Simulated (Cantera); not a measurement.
What does this Cantera script print?

```python
import numpy as np
import cantera as ct

gas_names = """
    O2 CL2
""".split()
cond_names = """
    Mg(cr) MgCL2(s) MgO(s)
""".split()


# ... load() reads the species with a 1 bar reference pressure and builds the phases ...
species = {s.name: s for s in load("nasa_gas.yaml", gas_names) + load("nasa_condensed.yaml", cond_names)}
T = 900
g = {n: (s.thermo.h(T) - T * s.thermo.s(T)) / (ct.gas_constant * T * np.log(10)) for n, s in species.items()}
valid = cond_names  # the entries whose range holds T


def stable(la, lb):
    # potentials (over RT ln 10) of the two non-metals from log10 p(O2) and log10 p(CL2) in bar
    mu = {}
    mu["O"] = (g["O2"] + la) / 2
    mu["Cl"] = (g["CL2"] + lb) / 2
    cost = {}
    for n in valid:
        c = species[n].composition
        cost[n] = (g[n] - sum(c.get(e, 0) * m for e, m in mu.items())) / c["Mg"]
    return min(cost, key=cost.get)


results = []
for lb in [0, -1.6, -3.3, -4.9, -6.5, -8.2, -9.8, -11.5, -13.1, -14.7, -16.4, -18]:
    row = [stable(la, lb) for la in [-46, -43.7, -41.4, -39.1, -36.8, -34.5, -32.2, -29.9, -27.6, -25.3, -23, -20.7, -18.4, -16.1, -13.8, -11.5, -9.2, -6.9, -4.6, -2.3, 0]]
    results.append(row)
    print(f"{lb:6.1f}  " + " ".join(f"{valid.index(n):x}" for n in row))
print("key: " + ", ".join(f"{i:x} {n}" for i, n in enumerate(valid)))
```

Result:

```
   0.0  1 1 1 1 1 1 1 1 1 1 1 1 1 1 1 1 1 1 1 1 2
  -1.6  1 1 1 1 1 1 1 1 1 1 1 1 1 1 1 1 1 1 1 2 2
  -3.3  1 1 1 1 1 1 1 1 1 1 1 1 1 1 1 1 1 2 2 2 2
  -4.9  1 1 1 1 1 1 1 1 1 1 1 1 1 1 1 1 2 2 2 2 2
  -6.5  1 1 1 1 1 1 1 1 1 1 1 1 1 1 1 2 2 2 2 2 2
  -8.2  1 1 1 1 1 1 1 1 1 1 1 1 1 2 2 2 2 2 2 2 2
  -9.8  1 1 1 1 1 1 1 1 1 1 1 1 2 2 2 2 2 2 2 2 2
 -11.5  1 1 1 1 1 1 1 1 1 1 2 2 2 2 2 2 2 2 2 2 2
 -13.1  1 1 1 1 1 1 1 1 1 2 2 2 2 2 2 2 2 2 2 2 2
 -14.7  1 1 1 1 1 1 1 2 2 2 2 2 2 2 2 2 2 2 2 2 2
 -16.4  1 1 1 1 1 1 2 2 2 2 2 2 2 2 2 2 2 2 2 2 2
 -18.0  1 1 1 1 1 2 2 2 2 2 2 2 2 2 2 2 2 2 2 2 2
key: 0 Mg(cr), 1 MgCL2(s), 2 MgO(s)
```

Source: NASA polynomial tables (part measured, part estimated), evaluated in Cantera. Not in the tables: oxide halides.
